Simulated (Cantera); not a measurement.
Mixture: 8.23 % CH₃OH, 19.3 % O₂, 72.5 % N₂, at 470000 Pa, adiabatic and at constant pressure. Ignition delay is the time to a rise of 400 K.

Detailed kinetics in Cantera: GRI-Mech 3.0 (53 species, 325 reactions). GRI-Mech 3.0 was tuned for natural gas; its chemistry of methanol as a main component is partial and can be far from experiment.

Problem. At T0 = 1175 K, what is the delay, and which 7 reactions control it most (d ln τ / d ln k, from doubling and halving each rate constant)?

Solution. The delay is 4.42 ms.
```csv
reaction,d ln τ / d ln k,faster rate
2 OH (+M) <=> H2O2 (+M),-0.30,shortens it
CH2O + HO2 <=> H2O2 + HCO,-0.22,shortens it
CH3 + OH (+M) <=> CH3OH (+M),-0.17,shortens it
CH2(S) + H2O (+M) <=> CH3OH (+M),-0.15,shortens it
H + O2 <=> O + OH,-0.11,shortens it
CH2O + O2 <=> HCO + HO2,-0.09,shortens it
CH3OH + H <=> CH2OH + H2,0.09,lengthens it
```
